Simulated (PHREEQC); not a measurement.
Predominance of Fe at 25 °C: total Fe 1e-05 mol/kgw, in an inert sodium salt; pH is set by adding NaOH or an inert acid, and the ionic strength runs from 0.010 to 0.43 mol/kgw over the map. No CO2 enters from the air. The second axis is log10 of total P in mol/kgw; Fe is present as Fe(3), under 0.21 atm of O2. Only these solids could form: Hematite, Strengite.  Each point names the form that holds most of the Fe.

All values are PHREEQC results (ion-association model, wateq4f.dat), not measurements.

```
log total P | pH from 2 to 12 in steps of 0.62
  -1.2 | bccaaaaaaaaaaaaaa
 -1.53 | bcaaaaaaaaaaaaaaa
 -1.87 | bcaaaaaaaaaaaaaaa
  -2.2 | baaaaaaaaaaaaaaaa
 -2.53 | baaaaaaaaaaaaaaaa
 -2.87 | aaaaaaaaaaaaaaaaa
  -3.2 | aaaaaaaaaaaaaaaaa
 -3.53 | aaaaaaaaaaaaaaaaa
 -3.87 | aaaaaaaaaaaaaaaaa
  -4.2 | aaaaaaaaaaaaaaaaa
 -4.53 | aaaaaaaaaaaaaaaaa
 -4.87 | aaaaaaaaaaaaaaaaa
  -5.2 | aaaaaaaaaaaaaaaaa
```

Key: a = Hematite (solid), b = FeH2PO4+2, c = Strengite (solid).

Phases and species missing from the database can't appear, and slow reactions may keep a real system off this map. H3PO4, which wateq4f.dat lacks, is added to it with the constant of phreeqc.dat.
